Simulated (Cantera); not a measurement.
## Stirred combustor or abatement burner

A perfectly stirred reactor is fed with 5.18 % C2H4, 13.0 % O2, 81.9 % N2, equivalence ratio 1.2, at 1000000 Pa; it is adiabatic with a 523 K inlet, and is followed from long to short residence time, starting on the burning branch (τ in s: 0.34, 0.094, 0.026, 0.0071, 0.002, 0.00054, 0.00015, 4.1e-05, 1.1e-05).

Model: GRI-Mech 3.0 (53 species, 325 reactions), integrated in Cantera. GRI-Mech 3.0 was tuned for natural gas; its chemistry of ethylene as a main component is partial and can be far from experiment.

```tsv
τ (s)	T (K)	x C2H4	x O2	x NO2	x HO2	x HCO
0.34	1997	1.15e-6	2.53e-5	6.37e-10	9.24e-9	1.57e-8
0.094	1995	2.86e-6	6.05e-5	1.46e-9	3.07e-8	2.60e-8
0.026	1993	6.55e-6	0.000137	3.39e-9	1.02e-7	4.93e-8
0.0071	1988	1.43e-5	0.000304	7.77e-9	3.30e-7	1.08e-7
0.0020	1979	3.02e-5	0.000661	1.65e-8	9.72e-7	2.64e-7
0.00054	1961	6.78e-5	0.00151	3.20e-8	2.75e-6	7.34e-7
0.00015	1926	0.000168	0.00352	5.01e-8	7.48e-6	2.19e-6
4.1e-5	1833	0.000619	0.0101	5.07e-8	2.70e-5	7.65e-6
1.1e-5	523	0.0518	0.130	<1e-12	<1e-12	<1e-12
```
x: mole fraction; the columns are a selection and need not sum to one.
